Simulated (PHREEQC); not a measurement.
Part of a PHREEQC output (ion-association model, phreeqc.dat) (species under 1e-09 mol/kgw left out):

```
Initial solution 1.

-----------------------------Solution composition------------------------------

	Elements           Molality       Moles

	Cl                4.912e-02   4.912e-02
	Cu(2)             2.400e-03   2.400e-03
	Mg                5.800e-05   5.800e-05
	S(6)              2.400e-03   2.400e-03

----------------------------Description of solution----------------------------

                                       pH  =   1.395      Charge balance
                                       pe  =   4.000
    Specific Conductance (µS/cm,  25°C)  = 17926
                        Density (g/cm³)  =   0.99830
                               Volume (L)  =   1.00388
                        Activity of water  =   0.998
                 Ionic strength (mol/kgw)  =   5.503e-02
                       Mass of water (kg)  =   1.000e+00
                 Total alkalinity (eq/kg)  =  -4.900e-02
                       Temperature (°C)  =  25.00
                  Electrical balance (eq)  =  -8.283e-17
 Percent error, 100*(Cat-|An|)/(Cat+|An|)  =  -0.00
                               Iterations  =   9
                                  Total H  = 1.110614e+02
                                  Total O  = 5.551582e+01

----------------------------Distribution of species----------------------------

                                               Log       Log       Log    mole V
   Species          Molality    Activity  Molality  Activity     Gamma  cm³/mol

   H+              4.741e-02   4.029e-02    -1.324    -1.395    -0.071      0.00
   H2O             5.551e+01   9.983e-01     1.744    -0.001     0.000     18.07
Cl            4.912e-02
   Cl-             4.898e-02   3.958e-02    -1.310    -1.403    -0.093     18.26
   CuCl+           1.357e-04   1.100e-04    -3.867    -3.959    -0.091      0.84
   CuCl2           2.307e-06   2.337e-06    -5.637    -5.631     0.006     31.02
Cu(2)         2.400e-03
   Cu+2            2.193e-03   1.032e-03    -2.659    -2.986    -0.327    -26.10
   CuCl+           1.357e-04   1.100e-04    -3.867    -3.959    -0.091      0.84
   CuSO4           6.895e-05   6.983e-05    -4.161    -4.156     0.006     13.09
   CuCl2           2.307e-06   2.337e-06    -5.637    -5.631     0.006     31.02
Mg            5.800e-05
   Mg+2            5.597e-05   2.648e-05    -4.252    -4.577    -0.325    -21.29
   MgSO4           2.030e-06   2.056e-06    -5.692    -5.687     0.006      5.84
S(6)          2.400e-03
   HSO4-           1.591e-03   1.298e-03    -2.798    -2.887    -0.088     40.46
   SO4-2           7.378e-04   3.313e-04    -3.132    -3.480    -0.348     15.28
   CuSO4           6.895e-05   6.983e-05    -4.161    -4.156     0.006     13.09
   MgSO4           2.030e-06   2.056e-06    -5.692    -5.687     0.006      5.84

------------------------------Saturation indices-------------------------------

  Phase               SI** log IAP   log K(298 K,   1 atm)

  H2(g)           -10.84    -13.94   -3.10  H2
  H2O(g)           -1.50     -0.00    1.50  H2O
  O2(g)           -61.61    -64.50   -2.89  O2

**For a gas, SI = log10(fugacity). Fugacity = pressure * phi / 1 atm.
  For ideal gases, phi = 1.
```

Q: What share of the Mg does its main species hold, and what mean charge does dissolved Mg carry?

A: Mg+2 holds 96 % of the Mg; over all its species the charge per Mg is 1.93.

No solid was allowed to form. Complexes and solids missing from the database can't appear. Rows of some solids may be left out of the saturation table. The pe isn't typed and stays at its default of 4, so the indices of metals, sulfur and redox gases mean little.
